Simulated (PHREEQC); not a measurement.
Part of a PHREEQC output (ion-association model, phreeqc.dat) (species under 1e-09 mol/kgw left out):

```
Initial solution 1.

-----------------------------Solution composition------------------------------

	Elements           Molality       Moles

	F                 2.900e-01   2.900e-01
	K                 1.600e-01   1.600e-01
	P                 2.200e-03   2.200e-03

----------------------------Description of solution----------------------------

                                       pH  =   2.989      Charge balance
                                       pe  =   4.000
    Specific Conductance (µS/cm,   5°C)  = 9021
                        Density (g/cm³)  =   1.00901
                               Volume (L)  =   1.00307
                        Activity of water  =   0.993
                 Ionic strength (mol/kgw)  =   1.613e-01
                       Mass of water (kg)  =   1.000e+00
                 Total alkalinity (eq/kg)  =  -1.322e-01
                       Temperature (°C)  =   5.00
                  Electrical balance (eq)  =   6.182e-15
 Percent error, 100*(Cat-|An|)/(Cat+|An|)  =   0.00
                               Iterations  =   9
                                  Total H  = 1.111490e+02
                                  Total O  = 5.551502e+01

----------------------------Distribution of species----------------------------

                                               Log       Log       Log    mole V
   Species          Molality    Activity  Molality  Activity     Gamma  cm³/mol

   H+              1.267e-03   1.027e-03    -2.897    -2.989    -0.091      0.00
   H2O             5.551e+01   9.929e-01     1.744    -0.003     0.000     18.02
F             2.900e-01
   F-              1.231e-01   8.998e-02    -0.910    -1.046    -0.136     -1.64
   HF              9.464e-02   9.822e-02    -1.024    -1.008     0.016     11.23
   HF2-            3.612e-02   2.754e-02    -1.442    -1.560    -0.118     20.87
K             1.600e-01
   K+              1.600e-01   1.176e-01    -0.796    -0.930    -0.134      8.39
   KHPO4-          2.489e-08   1.904e-08    -7.604    -7.720    -0.116     40.40
P             2.200e-03
   H2PO4-          2.025e-03   1.549e-03    -2.694    -2.810    -0.116     34.03
   H3PO4           1.747e-04   1.814e-04    -3.758    -3.741     0.016     45.90
   HPO4-2          2.509e-07   8.306e-08    -6.600    -7.081    -0.480      8.17
   KHPO4-          2.489e-08   1.904e-08    -7.604    -7.720    -0.116     40.40

------------------------------Saturation indices-------------------------------

  Phase               SI** log IAP   log K(278 K,   1 atm)

  H2(g)           -14.00    -17.03   -3.03  H2
  H2O(g)           -2.06     -0.00    2.06  H2O
  O2(g)           -62.52    -65.24   -2.71  O2

**For a gas, SI = log10(fugacity). Fugacity = pressure * phi / 1 atm.
  For ideal gases, phi = 1.
```

What share of the P does its main species hold, and what mean charge does dissolved P carry?

H2PO4- holds 92 % of the P; over all its species the charge per P is -0.92.

No solid was allowed to form. Complexes and solids missing from the database can't appear. At this temperature some constants are extrapolated from 25 °C, and those without enthalpy data are left unchanged. Rows of some solids may be left out of the saturation table. The pe isn't typed and stays at its default of 4, so the indices of metals, sulfur and redox gases mean little. The printed conductance leaves out ions that have no diffusion coefficient in the database. Solids whose constants lack an enthalpy keep their 25 °C log K in the table.
